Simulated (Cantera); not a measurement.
Input: 1 mol Al₂O₃, 0.81 mol N₂.

Method: chemical equilibrium by Gibbs-energy minimisation in Cantera with the NASA 1993 tables (ideal gas, pure condensed phases). Candidate condensed phases: Al, AlN, Al₂O₃; 16 gas species. Kinetics and transport are ignored.

Stable condensed phases, one row left out:

```
T in K \ P in Pa
               1       4      16      63     250    1000    4000   16000   63000  250000 1000000
   2798        A       A       A       B       B       B       B       B       B       B       B
   2598        A       A       B       B       B       B       B       B       B       B       B
   2498        A       B       B       B       B       B       B       B       B       B       B
   2398        B       B       B       B       B       B       B       B       B       B       B
   2298        B       B       B       B       B       B       B       B       B       B       B
   2198        B       B       B       B       B       B       B       B       B       B       B
   2098        B       B       B       B       B       B       B       B       B       B       B
   1998        B       B       B       B       B       B       B       B       B       B       B
   1898        B       B       B       B       B       B       B       B       B       B       B
   1798        B       B       B       B       B       B       B       B       B       B       B
   1698        B       B       B       B       B       B       B       B       B       B       B
   1598        B       B       B       B       B       B       B       B       B       B       B
```

A: gas only; B: Al₂O₃.

Question: Give the row for 2698 K.

Answer: 1: gas only; 4: gas only; 16: gas only; 63: Al₂O₃; 250: Al₂O₃; 1000: Al₂O₃; 4000: Al₂O₃; 16000: Al₂O₃; 63000: Al₂O₃; 250000: Al₂O₃; 1000000: Al₂O₃.
